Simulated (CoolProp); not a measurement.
The fluid at 352.58 K and 3.64 MPa is throttled through a valve to 2.25 MPa with no heat exchange. The same conditions are run with several fluids, on thermodynamics alone (safety and materials aside).

The numbers come from the reference Helmholtz-energy equation of state of each fluid (R1234yf: Lemmon 2022; CF3OCH3 (HFE-143m): Akasaka 2012; decamethylcyclopentasiloxane (D5): Thol 2019; R1233zd(E): Akasaka 2022; propyne: Polt 1992) in CoolProp. The equations of Platzer and Polt are older, rougher fits.

Rank R1234yf, CF3OCH3 (HFE-143m), decamethylcyclopentasiloxane (D5), R1233zd(E), propyne by temperature change (K), highest first.

decamethylcyclopentasiloxane (D5) (+0.5), R1233zd(E) (+0.1), propyne (-0.5), CF3OCH3 (HFE-143m) (-1.3), R1234yf (-4.9)

| fluid | final phase | final density (kg/m³) |
|---|---|---|
| R1234yf | two-phase, vapour fraction 0.061 | 663 |
| CF3OCH3 (HFE-143m) | liquid | 867 |
| decamethylcyclopentasiloxane (D5) | liquid | 899 |
| R1233zd(E) | liquid | 1130 |
| propyne | liquid | 513 |
